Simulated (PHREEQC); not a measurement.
**Acid mine or pickling water (model solution)**

Model water analysis in mg/L, 54 °C, pH 3.3, pe 12:

```tsv
constituent	mg/L
Na	140
K	49.3
Ca	219
Mg	68.8
Cl	277
S(6) as SO4	833
Cu(2)	7.11
Ba	2.75
Fe(3)	4.57
```

Valence states are taken as typed.

Equilibrium calculation in PHREEQC: ion-association model, phreeqc.dat.

Each row changes one thing in this solution. Precipitation was switched off in this run.

| case | ionic strength (mol/kgw) | SO4-2 (mol/kgw) | Ca+2 (mol/kgw) | Mg+2 (mol/kgw) | CaSO4 (mol/kgw) | MgSO4 (mol/kgw) | SI of Gypsum (CaSO4:2H2O) | SI of Barite (BaSO4) |
|---|---|---|---|---|---|---|---|---|
| as made | 0.0313 | 0.00567 | 0.00415 | 0.00168 | 0.00132 | 0.00116 | -0.58 | +1.84 |
| Ca from 219 to 657 mg/L | 0.0488 | 0.00464 | 0.0136 | 0.00196 | 0.00277 | 0.000873 | -0.26 | +1.72 |
| temperature from 54 to 60 °C at the same typed pH | 0.0310 | 0.00556 | 0.00414 | 0.00161 | 0.00132 | 0.00122 | -0.57 | +1.80 |

Some of these states are supersaturated (in Barite, Jarosite-K, for instance). Constants without temperature data keep their 25 °C values here.
